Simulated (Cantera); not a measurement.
## Titanium nitride, carbide and oxide coatings: Ti(NMe₂)₄ + NH₃ + N₂

Charge: 1 mol Ti(NMe₂)₄, 0.14 mol NH₃, 10 mol N₂, at 0.950 bar.

Equilibrium computed with Cantera from the NASA thermochemical tables; the gas is ideal and each condensed phase is pure. Candidate condensed phases: C, C₆H₆, C₇H₈, C₈H₁₈, Ti, TiC, TiN; 93 gas species. The feed counts by its element totals alone. TiN, TiC: taken at fixed stoichiometry. Condensed phases not in the tables: solid solutions among these carbides, nitrides and lower oxides. Equilibrium is a limit: real reactors are often held back by kinetics, nucleation or transport.

| T (K) | x H₂ | x N₂ | x CH₄ | x HCN | x H | n C(graphite) | n TiN(s) | n TiC(s) |
|---|---|---|---|---|---|---|---|---|
| 1075 | 0.498 | 0.492 | 0.0106 | 7.84e-6 | 1.06e-8 | 7.75 | 1.00 | 0 |
| 1175 | 0.506 | 0.489 | 0.00467 | 2.79e-5 | 8.95e-8 | 7.89 | 1.00 | 0 |
| 1275 | 0.510 | 0.488 | 0.00229 | 8.12e-5 | 5.40e-7 | 7.94 | 1.00 | 0 |
| 1375 | 0.511 | 0.487 | 0.00124 | 0.000201 | 2.51e-6 | 7.97 | 1.00 | 0 |
| 1475 | 0.512 | 0.487 | 0.000724 | 0.000441 | 9.52e-6 | 7.97 | 1.00 | 0 |
| 1575 | 0.512 | 0.486 | 0.000453 | 0.000873 | 3.05e-5 | 7.97 | 1.00 | 0 |
| 1675 | 0.512 | 0.486 | 0.000300 | 0.00159 | 8.52e-5 | 7.95 | 1.00 | 0 |
| 1775 | 0.512 | 0.485 | 0.000208 | 0.00270 | 0.000212 | 7.92 | 1.00 | 0 |
| 1875 | 0.500 | 0.495 | 0.000144 | 0.00434 | 0.000475 | 6.88 | 0 | 1.00 |
| 1975 | 0.498 | 0.493 | 0.000107 | 0.00662 | 0.000991 | 6.81 | 0 | 1.00 |
| 2075 | 0.496 | 0.492 | 8.18e-5 | 0.00967 | 0.00192 | 6.72 | 0 | 1.00 |
x: gas mole fraction; n: condensed amount in mol.

From 1075 K to 1775 K the condensed part is C(graphite) + TiN(s). From 1875 K to 2075 K the condensed part is C(graphite) + TiC(s).
